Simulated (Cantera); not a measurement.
A perfectly stirred reactor is fed with C₂H₄ : O₂ : N₂ = 0.014 : 0.0027 : 1 (molar parts), at 4.60 bar; it is held at 1175 K, and followed from long to short residence time.

Computed with Cantera and GRI-Mech 3.0 (53 species, 325 reactions). GRI-Mech 3.0 was tuned for natural gas; its chemistry of ethylene as a main component is partial and can be far from experiment. GRI-Mech 3.0 stops at C3 and has no aromatics, soot or wall deposition, so with more carbon than oxygen in the feed, carbon stays in small species such as C2H2 where larger ones or solid carbon would form.

### Question
What does this change do: pressure from 4.60 bar to 1.90 bar?

### Answer
```
quantity                  before     after
----------------------  --------  --------
x(C₂H₄) at τ = 2.10 s    0.00489   0.00392
x(O₂) at τ = 2.10 s      3.43e-5   5.90e-5
x(CH₄) at τ = 2.10 s     0.00241   0.00204
x(NO) at τ = 2.10 s     1.97e-11  5.47e-11
x(N₂O) at τ = 2.10 s     1.01e-9  5.96e-10
x(C₂H₄) at τ = 59.0 ms   0.00824   0.00821
x(O₂) at τ = 59.0 ms    0.000222  0.000343
x(CH₄) at τ = 59.0 ms    0.00137   0.00111
x(NO) at τ = 59.0 ms    1.37e-10  3.96e-10
x(N₂O) at τ = 59.0 ms    2.02e-9  9.14e-10
```
